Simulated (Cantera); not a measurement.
Reactions in the system C-K-O-S

Standard-state values (1 bar) from the NASA 1993 polynomials, evaluated with Cantera. Values are per mole of reaction as written; species without (g) are pure solids or liquids, kept so even where they would boil at 1 bar.

K2CO3 + CO(g) + 2 CS2(g) = 2 K + 4 COS(g)

| T (K) | ΔH° (kJ) | ΔS° (J/K) | ΔG° (kJ) | log10 K | condensed phases |
|---|---|---|---|---|---|
| 500 | 475.6 | 234.8 | 358.2 | -37.42 | K2CO3(s), K(l) |
| 600 | 473.5 | 230.9 | 335.0 | -29.16 | K2CO3(s), K(l) |
| 700 | 470.6 | 226.5 | 312.1 | -23.29 | K2CO3(s), K(l) |
| 800 | 467.1 | 221.8 | 289.7 | -18.91 | K2CO3(s), K(l) |
| 900 | 462.9 | 216.9 | 267.7 | -15.54 | K2CO3(s), K(l) |
| 1000 | 458.1 | 211.8 | 246.3 | -12.86 | K2CO3(s), K(l) |
| 1100 | 452.7 | 206.6 | 225.4 | -10.70 | K2CO3(s), K(l) |
| 1200 | 419.0 | 177.8 | 205.6 | -8.95 | K2CO3(l), K(l) |
| 1300 | 412.7 | 172.8 | 188.0 | -7.56 | K2CO3(l), K(l) |

9 S2(g) + 2 O3(g) + 6 K2CO3 = 6 K2SO4 + 6 CS2(g)

| T (K) | ΔH° (kJ) | ΔS° (J/K) | ΔG° (kJ) | log10 K | condensed phases |
|---|---|---|---|---|---|
| 500 | -2458.8 | -975.1 | -1971.3 | 205.93 | K2CO3(s), K2SO4(s) |
| 600 | -2455.5 | -969.2 | -1874.0 | 163.15 | K2CO3(s), K2SO4(s) |
| 700 | -2450.7 | -961.8 | -1777.5 | 132.63 | K2CO3(s), K2SO4(s) |
| 800 | -2443.4 | -952.1 | -1681.8 | 109.81 | K2CO3(s), K2SO4(s) |
| 900 | -2389.0 | -888.3 | -1589.5 | 92.25 | K2CO3(s), K2SO4(s) |
| 1000 | -2393.6 | -893.1 | -1500.5 | 78.37 | K2CO3(s), K2SO4(s) |
| 1100 | -2398.9 | -898.2 | -1410.9 | 67.00 | K2CO3(s), K2SO4(s) |
| 1200 | -2571.4 | -1045.2 | -1317.1 | 57.33 | K2CO3(l), K2SO4(s) |
| 1300 | -2576.5 | -1049.3 | -1212.3 | 48.71 | K2CO3(l), K2SO4(s) |

4 K + 4 SO2(g) = 2 K2SO4 + S2(g)

```json
[
 {"T (K)": "500", "ΔH° (kJ)": "-1563.1", "ΔS° (J/K)": "-685.4", "ΔG° (kJ)": "-1220.5", "log10 K": "127.50"},
 {"T (K)": "600", "ΔH° (kJ)": "-1557.6", "ΔS° (J/K)": "-675.3", "ΔG° (kJ)": "-1152.4", "log10 K": "100.32"},
 {"T (K)": "700", "ΔH° (kJ)": "-1550.1", "ΔS° (J/K)": "-663.9", "ΔG° (kJ)": "-1085.4", "log10 K": "80.99"},
 {"T (K)": "800", "ΔH° (kJ)": "-1540.5", "ΔS° (J/K)": "-651.1", "ΔG° (kJ)": "-1019.7", "log10 K": "66.58"},
 {"T (K)": "900", "ΔH° (kJ)": "-1514.0", "ΔS° (J/K)": "-619.9", "ΔG° (kJ)": "-956.0", "log10 K": "55.49"},
 {"T (K)": "1000", "ΔH° (kJ)": "-1505.8", "ΔS° (J/K)": "-611.3", "ΔG° (kJ)": "-894.5", "log10 K": "46.72"},
 {"T (K)": "1100", "ΔH° (kJ)": "-1496.4", "ΔS° (J/K)": "-602.4", "ΔG° (kJ)": "-833.8", "log10 K": "39.59"},
 {"T (K)": "1200", "ΔH° (kJ)": "-1486.1", "ΔS° (J/K)": "-593.4", "ΔG° (kJ)": "-774.0", "log10 K": "33.69"},
 {"T (K)": "1300", "ΔH° (kJ)": "-1474.9", "ΔS° (J/K)": "-584.5", "ΔG° (kJ)": "-715.1", "log10 K": "28.73"}
]
```
